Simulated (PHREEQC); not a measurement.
PHREEQC input (ion-association model, phreeqc.dat):

```
SOLUTION 1
  temp 25
  units mmol/kgw
  pH 7 charge
  F 13.48
  Na 0.28
END
```

Output (species under 1e-10 mol/kgw left out):

```
Initial solution 1.

-----------------------------Solution composition------------------------------

	Elements           Molality       Moles

	F                 1.348e-02   1.348e-02
	Na                2.800e-04   2.800e-04

----------------------------Description of solution----------------------------

                                       pH  =   2.592      Charge balance
                                       pe  =   4.000
    Specific Conductance (µS/cm,  25°C)  = 1072
                        Density (g/cm³)  =   0.99719
                               Volume (L)  =   1.00309
                        Activity of water  =   1.000
                 Ionic strength (mol/kgw)  =   2.986e-03
                       Mass of water (kg)  =   1.000e+00
                 Total alkalinity (eq/kg)  =  -1.320e-02
                       Temperature (°C)  =  25.00
                  Electrical balance (eq)  =  -4.013e-13
 Percent error, 100*(Cat-|An|)/(Cat+|An|)  =  -0.00
                               Iterations  =   7
                                  Total H  = 1.110256e+02
                                  Total O  = 5.550622e+01

----------------------------Distribution of species----------------------------

                                               Log       Log       Log    mole V
   Species          Molality    Activity  Molality  Activity     Gamma  cm³/mol

   H+              2.707e-03   2.561e-03    -2.568    -2.592    -0.024      0.00
   H2O             5.551e+01   9.997e-01     1.744    -0.000     0.000     18.07
F             1.348e-02
   HF              1.038e-02   1.039e-02    -1.984    -1.984     0.000     12.50
   F-              2.872e-03   2.704e-03    -2.542    -2.568    -0.026     -1.29
   HF2-            1.144e-04   1.077e-04    -3.942    -3.968    -0.026     22.08
   NaF             4.097e-07   4.100e-07    -6.388    -6.387     0.000      7.26
Na            2.800e-04
   Na+             2.796e-04   2.635e-04    -3.553    -3.579    -0.026     -1.44
   NaF             4.097e-07   4.100e-07    -6.388    -6.387     0.000      7.26

------------------------------Saturation indices-------------------------------

  Phase               SI** log IAP   log K(298 K,   1 atm)

  H2(g)           -13.23    -16.33   -3.10  H2
  H2O(g)           -1.50     -0.00    1.50  H2O
  O2(g)           -56.82    -59.71   -2.89  O2

**For a gas, SI = log10(fugacity). Fugacity = pressure * phi / 1 atm.
  For ideal gases, phi = 1.
```

This is a speciation only: nothing precipitates in the calculation. Rows of some solids may be left out of the saturation table. The pe isn't typed and stays at its default of 4, so the indices of metals, sulfur and redox gases mean little.
